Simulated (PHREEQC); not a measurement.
PHREEQC input (ion-association model, phreeqc.dat):

```
SOLUTION 1
  temp 25
  units mol/kgw
  pH 7 charge
  K 0.2222
  B 0.14
  C(4) 0.0061
  S(6) 0.14
END
```

Output (species under 1e-08 mol/kgw left out):

```
Initial solution 1.

-----------------------------Solution composition------------------------------

	Elements           Molality       Moles

	B                 1.400e-01   1.400e-01
	C(4)              6.100e-03   6.100e-03
	K                 2.222e-01   2.222e-01
	S(6)              1.400e-01   1.400e-01

----------------------------Description of solution----------------------------

                                       pH  =   1.822      Charge balance
                                       pe  =   4.000
    Specific Conductance (µS/cm,  25°C)  = 25171
                        Density (g/cm³)  =   1.01667
                               Volume (L)  =   1.01422
                        Activity of water  =   0.991
                 Ionic strength (mol/kgw)  =   2.924e-01
                       Mass of water (kg)  =   1.000e+00
                 Total alkalinity (eq/kg)  =  -5.780e-02
                       Total CO2 (mol/kg)  =   6.100e-03
                       Temperature (°C)  =  25.00
                  Electrical balance (eq)  =  -2.497e-12
 Percent error, 100*(Cat-|An|)/(Cat+|An|)  =  -0.00
                               Iterations  =   9
                                  Total H  = 1.114902e+02
                                  Total O  = 5.649842e+01

----------------------------Distribution of species----------------------------

                                               Log       Log       Log    mole V
   Species          Molality    Activity  Molality  Activity     Gamma  cm³/mol

   H+              1.924e-02   1.507e-02    -1.716    -1.822    -0.106      0.00
   H2O             5.551e+01   9.915e-01     1.744    -0.004     0.000     18.07
B             1.400e-01
   H3BO3           1.400e-01   1.498e-01    -0.854    -0.825     0.029     39.23
C(4)          6.100e-03
   CO2             6.098e-03   6.523e-03    -2.215    -2.186     0.029     34.43
   (CO2)2          7.302e-07   7.810e-07    -6.137    -6.107     0.029     68.87
   HCO3-           2.639e-07   1.909e-07    -6.578    -6.719    -0.141     25.83
K             2.222e-01
   K+              1.970e-01   1.345e-01    -0.706    -0.871    -0.166      9.42
   KSO4-           2.524e-02   1.826e-02    -1.598    -1.739    -0.141     34.59
S(6)          1.400e-01
   SO4-2           7.620e-02   1.932e-02    -1.118    -1.714    -0.596     16.43
   HSO4-           3.856e-02   2.831e-02    -1.414    -1.548    -0.134     40.73
   KSO4-           2.524e-02   1.826e-02    -1.598    -1.739    -0.141     34.59

------------------------------Saturation indices-------------------------------

  Phase               SI** log IAP   log K(298 K,   1 atm)

  CO2(g)           -0.72     -2.19   -1.47  CO2
  H2(g)           -11.69    -14.79   -3.10  H2
  H2O(g)           -1.51     -0.00    1.50  H2O
  O2(g)           -59.91    -62.80   -2.89  O2

**For a gas, SI = log10(fugacity). Fugacity = pressure * phi / 1 atm.
  For ideal gases, phi = 1.
```

No solid was allowed to form. Rows of some solids may be left out of the saturation table. The pe isn't typed and stays at its default of 4, so the indices of metals, sulfur and redox gases mean little.
